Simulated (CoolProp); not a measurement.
A single-stage vapour-compression cycle with CHF3 (R23): evaporating at 226.15 K (dew point), condensing at 266.15 K (bubble point), superheat 5 K, subcooling 0 K, compressor efficiency 0.9, no pressure losses. Each further row changes one setting.

Values from CoolProp's reference Helmholtz-energy equation of state, Penoncello 2003.

| case | cooling COP | pressure ratio | discharge temperature (K) | refrigerating effect (kJ/kg) | volumetric capacity (kJ/m³) |
|---|---|---|---|---|---|
| as stated | 3.82 | 3.80 | 303.1 | 153 | 3390 |
| evaporating temperature 231.15 K | [?] | 3.13 | [?] | 154 | 4130 |
| condensing temperature 261.15 K | 4.56 | [?] | 294.6 | 161 | [?] |
| subcooling 5 K | 4.03 | 3.80 | 303.1 | 161 | [?] |
| superheat 15 K | 3.78 | 3.80 | [?] | 161 | 3350 |
| compressor efficiency 0.8 | 3.40 | 3.80 | 308.4 | 153 | 3390 |

Problem. What belongs in the gaps?

Solution. 
- evaporating temperature 231.15 K, cooling COP: 4.57
- evaporating temperature 231.15 K, discharge temperature (K): 298.2
- condensing temperature 261.15 K, pressure ratio: 3.29
- condensing temperature 261.15 K, volumetric capacity (kJ/m³): 3560
- subcooling 5 K, volumetric capacity (kJ/m³): 3570
- superheat 15 K, discharge temperature (K): 314.7
